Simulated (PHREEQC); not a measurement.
Predominance of Mn at 25 °C: total Mn 2e-08 mol/kgw, in an inert sodium salt; pH is set by adding NaOH or an inert acid, and the ionic strength runs from 0.010 to 0.15 mol/kgw over the map. No CO2 enters from the air. The second axis is pe, inside the stability field of water, with full redox equilibrium. Only these solids could form: Pyrochroite, Pyrolusite, Manganite, Hausmannite, Bixbyite.  Each point names the form that holds most of the Mn.

Equilibrium calculation in PHREEQC: ion-association model, wateq4f.dat.

### Question
At pe = 3.5, how does the predominant form change with pH (grid from 1 to 13, step 1)?

### Answer
Mn+2 at pH 1 to 9; Hausmannite (solid) at pH 10 to 11; Bixbyite (solid) at pH 12; Pyrolusite (solid) at pH 13.

Phases and species missing from the database can't appear, and slow reactions may keep a real system off this map.
